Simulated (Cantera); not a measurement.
Source: NASA polynomial tables (part measured, part estimated), evaluated in Cantera. Values are per mole of reaction as written; species without (g) are pure solids or liquids, kept so even where they would boil at 1 bar. TiO: taken at fixed stoichiometry.

3 N(g) + Ti4O7 → 4 TiO + 3 NO(g), with ΔH° = 89.6 kJ and ΔS° = 112.6 J/K at 300 K.

**Question.** How far is the shortcut ΔG° ≈ ΔH°(300 K) − T·ΔS°(300 K) from the full temperature-dependent value at 950, 1050, 1150, 1250, 1350, 1450, 1550, 1650, 1750 K?

**Answer.** 
| T (K) | shortcut (kJ) | full (kJ) | difference (kJ) | difference in log10 K |
|---|---|---|---|---|
| 950 | -17.3 | -3.1 | -14.2 | 0.78 |
| 1050 | -28.6 | -10.6 | -17.9 | 0.89 |
| 1150 | -39.8 | -18.0 | -21.9 | 0.99 |
| 1250 | -51.1 | -25.2 | -25.9 | 1.08 |
| 1350 | -62.3 | -33.6 | -28.8 | 1.11 |
| 1450 | -73.6 | -42.1 | -31.5 | 1.13 |
| 1550 | -84.9 | -50.7 | -34.2 | 1.15 |
| 1650 | -96.1 | -59.4 | -36.7 | 1.16 |
| 1750 | -107.4 | -68.1 | -39.2 | 1.17 |
The shortcut ignores the heat-capacity change of the reaction.
